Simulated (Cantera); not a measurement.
# Adiabatic ignition

An adiabatic, constant-pressure homogeneous reactor starts with C2H4 : O2 : N2 = 1 : 8.57 : 32.2 (molar parts), equivalence ratio 0.35, at 1475 K and 233 Torr.

Cantera simulation using GRI-Mech 3.0 (53 species, 325 reactions); the numbers are that mechanism's predictions, not measurements. GRI-Mech 3.0 was tuned for natural gas; its chemistry of ethylene as a main component is partial and can be far from experiment.

```csv
t (s),T (K),x C2H4,x O2,x CH2,x CH4,x N2O
8.00e-6,1475,0.0239,0.205,<1e-12,2.37e-12,<1e-12
2.16e-5,1475,0.0239,0.205,<1e-12,7.43e-11,<1e-12
5.86e-5,1475,0.0239,0.205,1.15e-11,8.31e-9,1.38e-12
0.000158,1715,0.00481,0.171,3.11e-5,0.000139,1.07e-8
0.000429,1953,<1e-12,0.127,<1e-12,<1e-12,1.31e-7
0.00116,2061,<1e-12,0.128,<1e-12,<1e-12,1.61e-7
0.00314,2173,<1e-12,0.130,<1e-12,<1e-12,2.24e-7
0.00849,2243,<1e-12,0.131,<1e-12,<1e-12,2.86e-7
0.0230,2255,<1e-12,0.131,<1e-12,<1e-12,2.92e-7
0.0621,2253,<1e-12,0.130,<1e-12,<1e-12,2.92e-7
0.168,2248,<1e-12,0.129,<1e-12,<1e-12,2.98e-7
0.455,2241,<1e-12,0.127,<1e-12,<1e-12,3.12e-7
1.23,2238,<1e-12,0.127,<1e-12,<1e-12,3.20e-7
3.33,2238,<1e-12,0.126,<1e-12,<1e-12,3.21e-7
9.00,2238,<1e-12,0.126,<1e-12,<1e-12,3.21e-7
```
x: mole fraction; the columns are a selection and need not sum to one.

- time of steepest temperature rise: 0.161 ms
- temperature at 9.00 s: 2238 K
- equilibrium temperature: 2238 K
- x(C2H4) at 9.00 s: <1e-12 (gas-phase equilibrium <1e-12)
- x(O2) at 9.00 s: 0.126 (gas-phase equilibrium 0.126)
- x(CH2) at 9.00 s: <1e-12 (gas-phase equilibrium <1e-12)
